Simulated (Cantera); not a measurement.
Feed: 1 mol Si2H6, 2.7 mol N2O, 3.2 mol H2, held at 880 Pa.

These are equilibrium values from Cantera (NASA tables, ideal gas, pure condensed phases), not measurements of a reactor. Candidate condensed phases: H2O, Si, SiO2, Si2N2O, Si3N4; 35 gas species. The feed counts by its element totals alone. Mutual solubility and eutectic melting of coexisting phases are not modelled. The tables hold silica as quartz up to 1696 K and as liquid above; real silica turns to tridymite and cristobalite and melts near 1996 K. Kinetics and transport are ignored.

Over these rows the condensed part is SiO2(β-quartz) + Si2N2O(s). Partial pressures as log10 of bar:

```
T (K)  1000/T (1/K)  log p SiO  log p H2  log p N2
-----  ------------  ---------  --------  --------
1348         0.7418      -6.75     -2.19     -2.63
1398         0.7153      -6.05     -2.19     -2.63
1448         0.6906      -5.40     -2.19     -2.63
1498         0.6676      -4.80     -2.19     -2.63
1548         0.6460      -4.24     -2.19     -2.63
1598         0.6258          ?     -2.20     -2.63
```

Problem. Fit log p(SiO) = a + b·(1000/T) to the five rows, give the apparent enthalpy, and predict the row at 1598 K.

Solution. Means: 1000/T = 0.6923, log p = -5.448. Sxy = -0.150313, Sxx = 0.0057359, so b = -26.21 and a = -5.448 − (-26.21)×0.6923 = 12.70.
Apparent enthalpy: −19.145 × (-26.21) = 502 kJ/mol. With the condensed phases at unit activity, 1/3 SiO2(β-quartz) + 1/3 Si2N2O(s) = SiO(g) + 1/3 N2(g) links this pressure to the main gases: over the six rows their terms move log p by +0.00 in all, so the slope is close to that reaction's ΔH°. The five rows lie within 0.01 of the line.
Prediction at 1598 K: 12.70 + (-26.21)×0.6258 = -3.70. The computed value is -3.71, 0.01 from the line.
